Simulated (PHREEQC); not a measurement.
Dissolve 0.07 mol FeCl3, 0.053 mol ZnCl2, 0.00045 mol NaHCO3 and 0.4 mol NaCl per kg of water at 10 °C. Closed to the air; pH follows from the charge balance.

All values are PHREEQC results (ion-association model, phreeqc.dat), not measurements.

Give the saturation index SI = log(IAP/K) of Goethite (FeOOH), Halite (NaCl), Hematite (Fe2O3), before anything precipitates. Which could form?

Goethite +4.51; Halite -2.50; Hematite +10.97. Supersaturated: Goethite, Hematite. (pH 2.40.)

Caution: at this ionic strength the ion-association model is outside its range; a Pitzer model would be the better tool where its parameters exist. Away from 25 °C the constants follow the database's enthalpies or fits; those with neither stay at their 25 °C values.
